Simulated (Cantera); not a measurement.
A closed system holds: 1 mol CH₃Cl, 0.045 mol HCl, 0.76 mol F₂, at 3450 K and 1.00 bar.

Method: chemical equilibrium by Gibbs-energy minimisation in Cantera with the NASA 1993 tables (ideal gas, pure condensed phases). Candidate condensed phases: C, C₆H₆, C₇H₈, C₈H₁₈; 118 gas species. The tables' values for CCl are old estimates; treat these amounts as uncertain. Kinetics and transport are ignored.

Base state: HF 0.424, Cl 0.170, H 0.141, HCl 0.130, H₂ 0.0715, C₃ 0.0197, C₂H₂ (acetylene) 0.0138, F 0.0105 (mole fractions); condensed: C(graphite).

What changes in the equilibrium state with this change: pressure from 1.00 bar to 0.100 bar?


| species | before | after |
|---|---|---|
| HF | 0.424 | 0.307 |
| H | 0.141 | 0.289 |
| Cl | 0.170 | 0.208 |
| HCl | 0.130 | 0.0327 |
| C | 0.00209 | 0.0136 |
| C₂H₂ (acetylene) | 0.0138 | 0.00247 |
| F | 0.0105 | 0.0370 |
| C₃ | 0.0197 | 0.0546 |
| H₂ | 0.0715 | 0.0302 |
| C₆H₂ | 9.56e-5 | 3.09e-6 |
| C₂Cl₂ | 1.06e-5 | 6.70e-7 |
| C(graphite), mol | 0.561 | 0 |
